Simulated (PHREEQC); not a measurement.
Predominance of Al at 40 °C: total Al 1e-06 mol/kgw, in an inert sodium salt; pH is set by adding NaOH or an inert acid, and the ionic strength runs from 0.10 to 0.98 mol/kgw over the map. No CO2 enters from the air. The second axis is log10 of total S(6) in mol/kgw; Al is present as Al, under 0.21 atm of O2. The run lets Gibbsite, Basaluminite precipitate or redissolve, and no other solid.  Each point names the form that holds most of the Al.

Equilibrium calculation in PHREEQC: ion-association model, wateq4f.dat.

```
log total S(6) | pH from 4 to 13 in steps of 0.56
  -0.9 | 4  4  4  2  2  2  2  1  1  1  1  1  1  1  1  1  1
 -1.32 | 4  4  4  2  2  2  2  1  1  1  1  1  1  1  1  1  1
 -1.73 | 4  4  2  2  2  2  2  1  1  1  1  1  1  1  1  1  1
 -2.15 | 4  4  2  2  2  2  2  1  1  1  1  1  1  1  1  1  1
 -2.57 | 3  3  2  2  2  2  2  1  1  1  1  1  1  1  1  1  1
 -2.98 | 3  3  2  2  2  2  2  1  1  1  1  1  1  1  1  1  1
  -3.4 | 3  3  2  2  2  2  2  1  1  1  1  1  1  1  1  1  1
 -3.82 | 3  3  2  2  2  2  2  1  1  1  1  1  1  1  1  1  1
 -4.23 | 3  3  2  2  2  2  2  1  1  1  1  1  1  1  1  1  1
 -4.65 | 3  3  2  2  2  2  2  1  1  1  1  1  1  1  1  1  1
 -5.07 | 3  3  2  2  2  2  2  1  1  1  1  1  1  1  1  1  1
 -5.48 | 3  3  2  2  2  2  2  1  1  1  1  1  1  1  1  1  1
  -5.9 | 3  3  2  2  2  2  2  1  1  1  1  1  1  1  1  1  1
```

Key: 1 = Al(OH)4-, 2 = Gibbsite (solid), 3 = Al+3, 4 = AlSO4+.

Phases and species missing from the database can't appear, and slow reactions may keep a real system off this map. At this temperature some constants are extrapolated from 25 °C, and those without enthalpy data are left unchanged.
